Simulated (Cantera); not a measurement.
Charge: 1 mol Si, 1 mol HBr, 0.83 mol Br2, held at 800 °C and 85.0 Pa.

Cantera equilibrium calculation (NASA polynomials, part measured and part estimated; ideal gas, pure solids and liquids). Candidate condensed phases: Br2, Si; 19 gas species. The tables' values for SiBr3 are old estimates; treat these amounts as uncertain. The numbers say what is thermodynamically allowed, not how fast it happens.

Base state: SiBr4 0.384, H2 0.294, HBr 0.171, SiBr2 0.128, SiBr3 0.0184, SiHBr3 0.00476, Br 0.000145, SiH2Br2 2.80e-5 (mole fractions); condensed: Si(s).

**Question.** What changes in the equilibrium state with this change: HBr from 1 to 10 mol?

**Answer.** 
```json
[
 {"species": "HBr", "before": "0.171", "after": "0.779"},
 {"species": "H2", "before": "0.294", "after": "0.118"},
 {"species": "SiBr4", "before": "0.384", "after": "0.100"},
 {"species": "SiBr2", "before": "0.128", "after": "0.000646"},
 {"species": "SiBr3", "before": "0.0184", "after": "0.000667"},
 {"species": "SiH2Br2", "before": "2.80e-5", "after": "5.69e-8"},
 {"species": "SiHBr3", "before": "0.00476", "after": "0.000110"},
 {"species": "Br", "before": "0.000145", "after": "0.00104"},
 {"species": "Si(s), mol", "before": "0.300", "after": "0"}
]
```
